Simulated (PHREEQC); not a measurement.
Part of a PHREEQC output (ion-association model, wateq4f.dat) (species under 1e-09 mol/kgw left out):

```
Initial solution 1.

-----------------------------Solution composition------------------------------

	Elements           Molality       Moles

	As(5)             2.800e-03   2.800e-03
	Cl                3.200e-02   3.200e-02
	K                 1.000e-03   1.000e-03
	P                 1.000e-03   1.000e-03

----------------------------Description of solution----------------------------

                                       pH  =   1.565      Charge balance
                                       pe  =   4.000
                        Activity of water  =   0.999
                 Ionic strength (mol/kgw)  =   3.255e-02
                       Mass of water (kg)  =   1.000e+00
                 Total alkalinity (eq/kg)  =  -3.480e-02
                       Temperature (°C)  =  64.00
                  Electrical balance (eq)  =  -3.833e-18
 Percent error, 100*(Cat-|An|)/(Cat+|An|)  =  -0.00
                               Iterations  =  11
                                  Total H  = 1.110548e+02
                                  Total O  = 5.552142e+01

----------------------------Distribution of species----------------------------

                                               Log       Log       Log    mole V
   Species          Molality    Activity  Molality  Activity     Gamma  cm³/mol

   H+              3.155e-02   2.721e-02    -1.501    -1.565    -0.064      0.00
   H2O             5.551e+01   9.988e-01     1.744    -0.001     0.000     18.36
As(5)         2.800e-03
   H3AsO4          2.414e-03   2.432e-03    -2.617    -2.614     0.003     (0)
   H2AsO4-         3.862e-04   3.222e-04    -3.413    -3.492    -0.079     (0)
   HAsO4-2         1.967e-09   9.520e-10    -8.706    -9.021    -0.315     (0)
Cl            3.200e-02
   Cl-             3.200e-02   2.652e-02    -1.495    -1.576    -0.082     (0)
K             1.000e-03
   K+              1.000e-03   8.289e-04    -3.000    -3.082    -0.082     (0)
P             1.000e-03
   H3PO4           8.347e-04   8.409e-04    -3.078    -3.075     0.003     (0)
   H2PO4-          1.653e-04   1.392e-04    -3.782    -3.856    -0.075     (0)

------------------------------Saturation indices-------------------------------

  Phase               SI** log IAP   log K(337 K,   1 atm)

  As2O5(cr)       -12.81     -5.23    7.59  As2O5
  H2(g)           -11.13    -14.43   -3.30  H2
  H2O(g)           -0.62     -0.00    0.62  H2O
  O2(g)           -49.32    -52.39   -3.08  O2

**For a gas, SI = log10(fugacity). Fugacity = pressure * phi / 1 atm.
  For ideal gases, phi = 1.
```

**Question.** What share of the As does its main species hold, and what mean charge does dissolved As carry?

**Answer.** H3AsO4 holds 86 % of the As; over all its species the charge per As is -0.14.

No solid was allowed to form. H3PO4, which wateq4f.dat lacks, is added to it with the constant of phreeqc.dat. Away from 25 °C the constants follow the database's enthalpies or fits; those with neither stay at their 25 °C values. Rows of some solids may be left out of the saturation table. The pe isn't typed and stays at its default of 4, so the indices of metals, sulfur and redox gases mean little. Solids whose constants lack an enthalpy keep their 25 °C log K in the table.
